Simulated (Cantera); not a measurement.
Cantera with NASA thermochemical tables; ideal gases at 1 bar, condensed phases pure. Values are per mole of reaction as written; species without (g) are pure solids or liquids, kept so even where they would boil at 1 bar.

2 N(g) + HgO ⇌ N₂O(g) + Hg

```json
[
 {"T (K)": "300", "ΔH° (kJ)": "-773.0", "ΔS° (J/K)": "-81.0", "ΔG° (kJ)": "-748.7", "log10 K": "130.36"},
 {"T (K)": "598", "ΔH° (kJ)": "-778.9", "ΔS° (J/K)": "-94.6", "ΔG° (kJ)": "-722.3", "log10 K": "63.09"},
 {"T (K)": "623", "ΔH° (kJ)": "-779.4", "ΔS° (J/K)": "-95.4", "ΔG° (kJ)": "-720.0", "log10 K": "60.36"},
 {"T (K)": "648", "ΔH° (kJ)": "…", "ΔS° (J/K)": "…", "ΔG° (kJ)": "…", "log10 K": "…"},
 {"T (K)": "673", "ΔH° (kJ)": "…", "ΔS° (J/K)": "…", "ΔG° (kJ)": "…", "log10 K": "…"},
 {"T (K)": "698", "ΔH° (kJ)": "-780.9", "ΔS° (J/K)": "-97.7", "ΔG° (kJ)": "-712.7", "log10 K": "53.34"}
]
```

### Question
Fill in the missing entries.

### Answer

- 648, ΔH° (kJ): -779.9
- 648, ΔS° (J/K): -96.2
- 648, ΔG° (kJ): -717.6
- 648, log10 K: 57.84
- 673, ΔH° (kJ): -780.4
- 673, ΔS° (J/K): -97.0
- 673, ΔG° (kJ): -715.2
- 673, log10 K: 55.51
